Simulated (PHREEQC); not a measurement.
PHREEQC input (ion-association model, phreeqc.dat):

```
SOLUTION 1
  temp 85
  pressure 10
  units mmol/kgw
  pH 7 charge
  F 10
  Cl 20
  Cu(2) 10
END
```

Output (species under 1e-08 mol/kgw left out):

```
Initial solution 1.

-----------------------------Solution composition------------------------------

	Elements           Molality       Moles

	Cl                2.000e-02   2.000e-02
	Cu(2)             1.000e-02   1.000e-02
	F                 1.000e-02   1.000e-02

----------------------------Description of solution----------------------------

                                       pH  =   2.847      Charge balance
                                       pe  =   4.000
    Specific Conductance (µS/cm,  85°C)  = 6509
                        Density (g/cm³)  =   0.97034
                               Volume (L)  =   1.03216
                        Activity of water  =   0.999
                 Ionic strength (mol/kgw)  =   2.688e-02
                       Mass of water (kg)  =   1.000e+00
                 Total alkalinity (eq/kg)  =  -1.000e-02
                       Temperature (°C)  =  85.00
                           Pressure (atm)  = 10.00
                  Electrical balance (eq)  =  -2.165e-14
 Percent error, 100*(Cat-|An|)/(Cat+|An|)  =  -0.00
                               Iterations  =   9
                                  Total H  = 1.110224e+02
                                  Total O  = 5.550622e+01

----------------------------Distribution of species----------------------------

                                               Log       Log       Log    mole V
   Species          Molality    Activity  Molality  Activity     Gamma  cm³/mol

   H+              1.646e-03   1.423e-03    -2.784    -2.847    -0.063      0.00
   H2O             5.551e+01   9.993e-01     1.744    -0.000     0.000     18.59
Cl            2.000e-02
   Cl-             1.777e-02   1.484e-02    -1.750    -1.829    -0.078     17.33
   CuCl+           2.183e-03   1.826e-03    -2.661    -2.738    -0.077     -7.46
   CuCl2           2.437e-05   2.452e-05    -4.613    -4.610     0.003     68.41
Cu(2)         1.000e-02
   Cu+2            7.631e-03   3.967e-03    -2.117    -2.401    -0.284    -27.90
   CuCl+           2.183e-03   1.826e-03    -2.661    -2.738    -0.077     -7.46
   CuF+            1.612e-04   1.351e-04    -3.793    -3.869    -0.077     (0)
   CuCl2           2.437e-05   2.452e-05    -4.613    -4.610     0.003     68.41
   Cu2(OH)2+2      9.753e-08   4.811e-08    -7.011    -7.318    -0.307     (0)
   CuOH+           3.321e-08   2.778e-08    -7.479    -7.556    -0.077     (0)
F             1.000e-02
   HF              8.304e-03   8.356e-03    -2.081    -2.078     0.003     13.97
   F-              1.434e-03   1.195e-03    -2.843    -2.923    -0.079     -2.73
   CuF+            1.612e-04   1.351e-04    -3.793    -3.869    -0.077     (0)
   HF2-            5.008e-05   4.197e-05    -4.300    -4.377    -0.077     22.34

------------------------------Saturation indices-------------------------------

  Phase               SI** log IAP   log K(358 K,  10 atm)

  H2(g)           -13.94    -17.06   -3.13  H2
  H2O(g)           -0.25     -0.00    0.25  H2O
  O2(g)           -39.03    -42.14   -3.11  O2

**For a gas, SI = log10(fugacity). Fugacity = pressure * phi / 1 atm.
  For ideal gases, phi = 1.
```

No solid was allowed to form. Away from 25 °C the constants follow the database's enthalpies or fits; those with neither stay at their 25 °C values. Rows of some solids may be left out of the saturation table. The pe isn't typed and stays at its default of 4, so the indices of metals, sulfur and redox gases mean little. The printed conductance leaves out ions that have no diffusion coefficient in the database. Solids whose constants lack an enthalpy keep their 25 °C log K in the table.
